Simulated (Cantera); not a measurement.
An adiabatic, constant-volume homogeneous reactor starts with 0.711 % C2H4, 6.88 % O2, 92.4 % N2, equivalence ratio 0.31, at 1150 K and 0.454 atm.

Computed with Cantera and GRI-Mech 3.0 (53 species, 325 reactions). GRI-Mech 3.0 was tuned for natural gas; its chemistry of ethylene as a main component is partial and can be far from experiment.

x: mole fraction; the columns are a selection and need not sum to one.

```
t (s)     T (K)  P (bar)   x C2H4    x O2   x HCN     x NO     x H2O      x O
--------  -----  -------  -------  ------  ------  -------  --------  -------
3.00e-6    1150    0.460  0.00711  0.0688  <1e-12   <1e-12    <1e-12   <1e-12
1.23e-5    1150    0.460  0.00711  0.0688  <1e-12   <1e-12    <1e-12   <1e-12
5.06e-5    1150    0.460  0.00711  0.0688  <1e-12   <1e-12    <1e-12   <1e-12
0.000208   1150    0.460  0.00711  0.0688  <1e-12   <1e-12  3.60e-12   <1e-12
0.000855   1150    0.460  0.00711  0.0688  <1e-12   <1e-12         ?        ?
0.00351    1459    0.585   <1e-12  0.0477  <1e-12  1.19e-6    0.0134  0.00148
0.0144     1504    0.602   <1e-12  0.0474  <1e-12  1.71e-6    0.0141  4.98e-5
0.0593     1505    0.602   <1e-12  0.0475  <1e-12  1.76e-6    0.0142        ?
0.243      1506    0.602   <1e-12  0.0475  <1e-12  1.77e-6    0.0142  1.35e-6
1.00       1506    0.602   <1e-12  0.0475  <1e-12  1.78e-6    0.0142  1.24e-6
```

Q: Fill in the missing entries.

A: 
- 0.000855, x H2O: 1.32e-8
- 0.000855, x O: 1.22e-9
- 0.0593, x O: 4.55e-6
